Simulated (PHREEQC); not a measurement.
PHREEQC input (ion-association model, wateq4f.dat):

```
SOLUTION 1
  temp 25
  units mol/kgw
  pH 7 charge
  S(6) 0.24
  Ni 0.24
END
```

Output (species under 1e-10 mol/kgw left out):

```
Initial solution 1.

-----------------------------Solution composition------------------------------

	Elements           Molality       Moles

	Ni                2.400e-01   2.400e-01
	S(6)              2.400e-01   2.400e-01

----------------------------Description of solution----------------------------

                                       pH  =   5.951      Charge balance
                                       pe  =   4.000
                        Activity of water  =   0.994
                 Ionic strength (mol/kgw)  =   4.379e-01
                       Mass of water (kg)  =   1.000e+00
                 Total alkalinity (eq/kg)  =  -1.488e-15
                       Temperature (°C)  =  25.00
                  Electrical balance (eq)  =   2.622e-10
 Percent error, 100*(Cat-|An|)/(Cat+|An|)  =   0.00
                               Iterations  =   7
                                  Total H  = 1.110124e+02
                                  Total O  = 5.646622e+01

----------------------------Distribution of species----------------------------

                                               Log       Log       Log    mole V
   Species          Molality    Activity  Molality  Activity     Gamma  cm³/mol

   H+              1.457e-06   1.120e-06    -5.837    -5.951    -0.114      0.00
   OH-             1.382e-08   8.886e-09    -7.860    -8.051    -0.192     (0)
   H2O             5.551e+01   9.941e-01     1.744    -0.003     0.000     18.07
Ni            2.400e-01
   NiSO4           1.299e-01   1.437e-01    -0.886    -0.843     0.044     (0)
   Ni+2            1.095e-01   3.126e-02    -0.961    -1.505    -0.544     (0)
   Ni(SO4)2-2      6.369e-04   1.818e-04    -3.196    -3.740    -0.544     (0)
   NiOH+           5.240e-06   3.830e-06    -5.281    -5.417    -0.136     (0)
   Ni(OH)2         2.227e-09   2.463e-09    -8.652    -8.609     0.044     (0)
S(6)          2.400e-01
   NiSO4           1.299e-01   1.437e-01    -0.886    -0.843     0.044     (0)
   SO4-2           1.088e-01   2.357e-02    -0.963    -1.628    -0.664     (0)
   Ni(SO4)2-2      6.369e-04   1.818e-04    -3.196    -3.740    -0.544     (0)
   HSO4-           3.801e-06   2.566e-06    -5.420    -5.591    -0.171     (0)

------------------------------Saturation indices-------------------------------

  Phase               SI** log IAP   log K(298 K,   1 atm)

  Bunsenite        -2.06     10.39   12.45  NiO
  H2(g)           -19.90    -23.05   -3.15  H2
  H2O(g)           -1.51     -0.00    1.51  H2O
  Morenosite       -0.79     -3.15   -2.36  NiSO4:7H2O
  Ni(OH)2          -0.41     10.39   10.80  Ni(OH)2
  Ni4(OH)6SO4      -3.96     28.04   32.00  Ni4(OH)6SO4
  O2(g)           -43.39    -46.28   -2.89  O2
  Retgersite       -1.11     -3.15   -2.04  NiSO4:6H2O

**For a gas, SI = log10(fugacity). Fugacity = pressure * phi / 1 atm.
  For ideal gases, phi = 1.
```

This is a speciation only: nothing precipitates in the calculation. Species that the database lacks are ignored. Rows of some solids may be left out of the saturation table. The pe isn't typed and stays at its default of 4, so the indices of metals, sulfur and redox gases mean little.
